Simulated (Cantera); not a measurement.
Input: 1 mol TiCl4, a varied amount of NH3, 9 mol N2, equilibrated at 1248 K and 1.33 mbar.

Method: chemical equilibrium by Gibbs-energy minimisation in Cantera with the NASA 1993 tables (ideal gas, pure condensed phases). Candidate condensed phases: NH4Cl, Ti, TiCl2, TiCl3, TiCl4, TiN; 17 gas species. TiN: taken at fixed stoichiometry. The numbers say what is thermodynamically allowed, not how fast it happens.

x: gas mole fraction; n: condensed amount in mol.

```tsv
n(NH3) (mol)	x N2	x H2	x HCl	x TiCl4	x TiCl3	n TiN(s)
0.97	0.749	0.0237	0.189	0.0199	0.0187	0.524
1.3	0.716	___	___	___	___	___
1.7	0.682	___	0.237	___	___	___
2.2	0.649	0.101	0.242	0.00318	0.00481	0.881
2.9	0.613	0.150	0.233	0.00127	0.00244	0.939
3.9	0.572	0.213	0.213	0.000461	0.00115	0.971
5.1	0.534	0.274	0.191	0.000184	0.000582	0.984
6.7	0.496	0.337	0.166	7.28e-5	0.000293	0.991
8.8	0.459	0.399	0.142	2.87e-5	0.000147	0.995
12	0.420	0.464	0.116	9.83e-6	6.66e-5	0.997
15	0.395	0.506	0.0986	4.50e-6	3.73e-5	0.998
20	0.366	0.554	0.0791	1.61e-6	1.75e-5	0.999
```

Task: Some entries are withheld; supply them.

Result: 
- 1.7, x H2: 0.0657
- 1.7, x TiCl4: 0.00672
- 1.7, x TiCl3: 0.00838
- 1.7, n TiN(s): 0.791
- 1.3, x H2: 0.0407
- 1.3, x HCl: 0.218
- 1.3, x TiCl4: 0.0124
- 1.3, x TiCl3: 0.0132
- 1.3, n TiN(s): 0.667
